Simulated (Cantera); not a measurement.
Gas mixture: 31.1 % CH₃OH, 68.9 % NH₃, at 130 Pa, frozen composition.

Cantera's kinetic-theory transport with the Lennard-Jones parameters of GRI-Mech 3.0, ideal gas; thermal conductivity in the mixture-averaged form. Polar gases are described roughly by these parameters. The composition is frozen, though it would react at the higher temperatures.

D: mixture-averaged diffusion coefficient of that species in the mixture.

| T (K) | ρ (kg/m³) | cp (J/kg/K) | μ (µPa s) | λ (mW/m/K) | Pr | D (cm²/s) N₂ | D (cm²/s) C₂H₂ | D (cm²/s) CO₂ |
|---|---|---|---|---|---|---|---|---|
| 400 | 0.000848 | [?] | 13.7 | 38.5 | 0.700 | 262 | 200 | 190 |
| 550 | 0.000617 | [?] | 18.9 | 61.4 | 0.707 | 470 | 368 | 352 |
| 700 | 0.000485 | [?] | 23.9 | 87.0 | 0.713 | 722 | 575 | 553 |
| 850 | 0.000399 | 2849 | 28.6 | 114 | 0.714 | 1010 | 817 | 788 |
| 1000 | 0.000339 | 3080 | 33.0 | 141 | 0.719 | 1340 | 1090 | 1050 |
| 1150 | 0.000295 | 3270 | 37.1 | 169 | 0.720 | 1700 | 1390 | 1350 |

Task: Complete the blanks.

Result: 
- 400, cp (J/kg/K): 1964
- 550, cp (J/kg/K): 2297
- 700, cp (J/kg/K): 2601
